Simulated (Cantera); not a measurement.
What does this Cantera script print?

```python
import numpy as np
import cantera as ct

gas_names = """
    C CCL CCL2 CCL3 CCL4 CH CHCL CHCL3 CH2 CH2CL2 CH3 CH3CL CH4 C2 C2CL2 C2CL4 C2CL6 C2H C2HCL
    C2H2,acetylene C2H2,vinylidene C2H3,vinyl C2H4 C2H5 C2H6 C3 C3H3,propargyl C3H4,allene C3H4,propyne
    C3H4,cyclo- C3H5,allyl C3H6,propylene C3H6,cyclo- C3H7,n-propyl C3H7,i-propyl C3H8 C4 C4H2
    C4H4,1,3-cyclo- C4H6,butadiene C4H6,2-butyne C4H6,cyclo- C4H8,1-butene C4H8,cis2-buten
    C4H8,tr2-butene C4H8,isobutene C4H8,cyclo- C4H9,n-butyl C4H9,i-butyl C4H9,s-butyl C4H9,t-butyl
    C4H10,isobutane C4H10,n-butane C5 C5H6,1,3cyclo- C5H8,cyclo- C5H10,1-pentene C5H10,cyclo-
    C5H11,pentyl C5H11,t-pentyl C5H12,n-pentane C5H12,i-pentane CH3C(CH3)2CH3 C6H2 C6H5,phenyl C6H6
    C6H10,cyclo- C6H12,1-hexene C6H12,cyclo- C6H13,n-hexyl C7H7,benzyl C7H8 C7H14,1-heptene
    C7H15,n-heptyl C7H16,n-heptane C8H8,styrene C8H10,ethylbenz C8H16,1-octene C8H17,n-octyl
    C8H18,isooctane C8H18,n-octane C9H19,n-nonyl C10H8,naphthale C10H21,n-decyl C12H9,o-bipheny
    C12H10,bipheny CL CL2 H HCL H2
""".split()
cond_names = """
    C(gr) C6H6(L) C7H8(L) C8H18(L),n-octa
""".split()


def load(file, names, dense=False):
    # The tables refer to 1 bar. Condensed volumes are neglected.
    table = {s.name: s for s in ct.Species.list_from_file(file)}
    out = []
    for n in names:
        d = dict(table[n].input_data)
        d["thermo"] = dict(d["thermo"], **{"reference-pressure": 1e5})
        if dense:
            d["equation-of-state"] = {"model": "constant-volume", "density": "1e6 g/cm^3"}
        out.append(ct.Species.from_dict(d))
    return out


gas = ct.Solution(thermo="ideal-gas", species=load("nasa_gas.yaml", gas_names))
cond = {s.name: ct.Solution(thermo="fixed-stoichiometry", species=[s], name=s.name)
        for s in load("nasa_condensed.yaml", cond_names, dense=True)}
atoms = {
    'CCl4': {'C': 1, 'CL': 4},
    'HCl': {'H': 1, 'CL': 1},
    'H2': {'H': 2},
}
top_T = {'C(gr)': 4500}  # K; cautious upper limits of use, not melting points


def equilibrate(T, P, feed):
    n = {}
    for name, mol in feed.items():
        for a, k in atoms[name].items():
            n[a] = n.get(a, 0.0) + k * mol
    gas.TPX = T, P, n
    mass = sum(n.values()) * gas.mean_molecular_weight
    gas.equilibrate("TP")
    valid = [c for c in cond.values() if c.min_temp <= T <= top_T.get(c.name, c.max_temp)]
    mix = ct.Mixture([(gas, mass / gas.mean_molecular_weight)] + [(c, 0.0) for c in valid])
    mix.T, mix.P = T, P
    mix.equilibrate("TP", solver="vcs", rtol=1e-11, max_steps=5000)
    return mix


results = []
feed = {'CCl4': 1, 'HCl': 0.069, 'H2': 14}  # mol
P = 6600  # Pa
for T in [2825, 2875, 2925, 2975, 3025, 3075, 3125, 3175, 3225, 3275, 3325, 3375, 3425, 3475]:
    mix = equilibrate(T, P, feed)
    results.append((T, P, feed, dict(zip(mix.species_names, mix.species_moles))))

top = {s: max(r[3][s] / sum(r[3][g] for g in gas_names) for r in results) for s in gas_names}
cols = sorted((s for s in top if top[s] > 0.0001), key=lambda s: -top[s])[:5]
seen = [c for c in cond_names if any(r[3].get(c, 0) > 1e-12 for r in results)]
print("log10 of partial pressures in bar; condensed amounts in mol")
print(f"{'T/K':>10s}" + "".join(f"{s[:9]:>10s}" for s in cols + seen))
for T, P, feed, n in results:
    ng = sum(n[g] for g in gas_names)
    print(f"{T:10.4g}" + "".join(f"{np.log10(max(n[s] / ng * P / 1e5, 1e-99)):10.3f}" for s in cols)
          + "".join(f"{n.get(c, 0):10.4g}" for c in seen))
```

Output:

```
log10 of partial pressures in bar; condensed amounts in mol
       T/K         H        H2       HCL        CL C2H2,acet     C(gr)
      2825    -1.784    -1.469    -1.974    -2.451    -2.909    0.1757
      2875    -1.725    -1.498    -2.010    -2.399    -2.869   0.01747
      2925    -1.669    -1.529    -2.049    -2.353    -2.901         0
      2975    -1.617    -1.563    -2.092    -2.312    -2.950         0
      3025    -1.569    -1.601    -2.141    -2.276    -3.009         0
      3075    -1.526    -1.644    -2.193    -2.244    -3.080         0
      3125    -1.487    -1.691    -2.251    -2.217    -3.165         0
      3175    -1.452    -1.742    -2.313    -2.194    -3.262         0
      3225    -1.421    -1.798    -2.378    -2.174    -3.372         0
      3275    -1.394    -1.858    -2.448    -2.158    -3.494         0
      3325    -1.371    -1.921    -2.520    -2.144    -3.628         0
      3375    -1.351    -1.989    -2.596    -2.134    -3.771         0
      3425    -1.334    -2.059    -2.673    -2.125    -3.925         0
      3475    -1.319    -2.132    -2.752    -2.118    -4.087         0
```

Cantera equilibrium calculation (NASA polynomials, part measured and part estimated; ideal gas, pure solids and liquids). The tables' values for CCl are old estimates; treat these amounts as uncertain.
